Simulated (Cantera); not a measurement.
Input (Python, Cantera):

```python
import numpy as np
import cantera as ct

gas = ct.Solution("gri30.yaml")


def delay(T, t_max=10):
    gas.TPX = T, 2500000, {'C2H4': 1, 'O2': 3.33, 'N2': 12.5, 'H2O': 4.3}
    reactor = ct.IdealGasReactor(gas, clone=False)
    net = ct.ReactorNet([reactor])
    net.rtol, net.atol = 1e-8, 1e-16
    while net.time < t_max:
        t_old, T_old = net.time, reactor.T
        net.step()
        if reactor.T > T + 400:  # ignition: a rise of 400 K
            return t_old + (T + 400 - T_old) / (reactor.T - T_old) * (net.time - t_old)
    return np.nan


taus = []
for T in [1200, 1275, 1350, 1425, 1500]:
    taus.append(delay(T))
    print(f"T0 = {T:6g} K   tau = {taus[-1]:.4e} s")

# d ln(tau) / d ln(k), from doubling and halving each rate constant
T, sens = 1275, []
for i in range(gas.n_reactions):
    gas.set_multiplier(2.0, i)
    up = delay(T)
    gas.set_multiplier(0.5, i)
    down = delay(T)
    gas.set_multiplier(1.0, i)
    sens.append((np.log(up / down) / np.log(4.0), gas.reaction(i).equation))
sens.sort(key=lambda x: -abs(x[0]))
print(f"sensitivities at {T} K")
for s, eq in sens[:10]:
    print(f"{s:8.3f}  {eq}")
```

It prints:

```
T0 =   1200 K   tau = 3.0662e-04 s
T0 =   1275 K   tau = 9.9302e-05 s
T0 =   1350 K   tau = 3.3180e-05 s
T0 =   1425 K   tau = 1.1980e-05 s
T0 =   1500 K   tau = 4.8660e-06 s
sensitivities at 1275 K
  -0.538  C2H3 + O2 <=> CH2CHO + O
   0.476  C2H3 + O2 <=> CH2O + HCO
  -0.307  H + O2 <=> O + OH
  -0.222  H2O2 + OH <=> H2O + HO2
   0.200  H + O2 + H2O <=> HO2 + H2O
  -0.182  2 OH (+M) <=> H2O2 (+M)
   0.134  CH2CO + H (+M) <=> CH2CHO (+M)
  -0.107  CH2CHO + O2 => 2 HCO + OH
  -0.102  C2H4 + H <=> C2H3 + H2
  -0.098  HO2 + OH <=> H2O + O2
```

Cantera simulation using GRI-Mech 3.0 (53 species, 325 reactions); the numbers are that mechanism's predictions, not measurements. GRI-Mech 3.0 was tuned for natural gas; its chemistry of ethylene as a main component is partial and can be far from experiment. The pressure lies above the range GRI-Mech 3.0 was tuned for (to about 10 atm).
